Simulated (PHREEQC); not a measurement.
PHREEQC input (ion-association model, phreeqc.dat):

```
SOLUTION 1
  temp 25
  units mmol/kgw
  pH 7 charge
  F 39.3
  Na 2.3
  Si 0.039
END
```

Output:

```
Initial solution 1.

-----------------------------Solution composition------------------------------

	Elements           Molality       Moles

	F                 3.930e-02   3.930e-02
	Na                2.300e-03   2.300e-03
	Si                3.900e-05   3.900e-05

----------------------------Description of solution----------------------------

                                       pH  =   2.399      Charge balance
                                       pe  =   4.000
    Specific Conductance (µS/cm,  25°C)  = 1828
                        Density (g/cm³)  =   0.99748
                               Volume (L)  =   1.00337
                        Activity of water  =   0.999
                 Ionic strength (mol/kgw)  =   6.642e-03
                       Mass of water (kg)  =   1.000e+00
                 Total alkalinity (eq/kg)  =  -3.700e-02
                       Temperature (°C)  =  25.00
                  Electrical balance (eq)  =  -7.345e-14
 Percent error, 100*(Cat-|An|)/(Cat+|An|)  =  -0.00
                               Iterations  =  11
                                  Total H  = 1.110493e+02
                                  Total O  = 5.550622e+01

----------------------------Distribution of species----------------------------

                                               Log       Log       Log    mole V
   Species          Molality    Activity  Molality  Activity     Gamma  cm³/mol

   H+              4.309e-03   3.989e-03    -2.366    -2.399    -0.033      0.00
   OH-             2.767e-12   2.535e-12   -11.558   -11.596    -0.038     -4.05
   H2O             5.551e+01   9.992e-01     1.744    -0.000     0.000     18.07
F             3.930e-02
   HF              3.182e-02   3.187e-02    -1.497    -1.497     0.001     12.50
   F-              5.815e-03   5.327e-03    -2.235    -2.273    -0.038     -1.27
   HF2-            7.101e-04   6.515e-04    -3.149    -3.186    -0.037     22.11
   SiF6-2          3.900e-05   2.782e-05    -4.409    -4.556    -0.147     42.76
   NaF             6.448e-06   6.458e-06    -5.191    -5.190     0.001      7.26
H(0)          2.250e-16
   H2              1.125e-16   1.127e-16   -15.949   -15.948     0.001     28.61
Na            2.300e-03
   Na+             2.294e-03   2.107e-03    -2.639    -2.676    -0.037     -1.41
   NaF             6.448e-06   6.458e-06    -5.191    -5.190     0.001      7.26
   NaOH            5.333e-25   5.341e-25   -24.273   -24.272     0.001     (0)
O(0)          0.000e+00
   O2              0.000e+00   0.000e+00   -60.485   -60.484     0.001     30.40
Si            3.900e-05
   SiF6-2          3.900e-05   2.782e-05    -4.409    -4.556    -0.147     42.76
   H4SiO4          3.160e-12   3.165e-12   -11.500   -11.500     0.001     52.08
   H3SiO4-         1.276e-19   1.170e-19   -18.894   -18.932    -0.038     28.02
   H2SiO4-2        2.787e-30   1.995e-30   -29.555   -29.700    -0.145     (0)

------------------------------Saturation indices-------------------------------

  Phase               SI** log IAP   log K(298 K,   1 atm)

  Chalcedony       -7.95    -11.50   -3.55  SiO2
  H2(g)           -12.85    -15.95   -3.10  H2
  H2O(g)           -1.50     -0.00    1.50  H2O
  O2(g)           -57.59    -60.48   -2.89  O2
  Quartz           -7.52    -11.50   -3.98  SiO2
  SiO2(a)          -8.79    -11.50   -2.71  SiO2

**For a gas, SI = log10(fugacity). Fugacity = pressure * phi / 1 atm.
  For ideal gases, phi = 1.
```

No solid was allowed to form. Complexes and solids missing from the database can't appear. SiF6-2 is the database's only silicon fluoride. Rows of some solids may be left out of the saturation table. The pe isn't typed and stays at its default of 4, so the indices of metals, sulfur and redox gases mean little. The printed conductance leaves out ions that have no diffusion coefficient in the database.
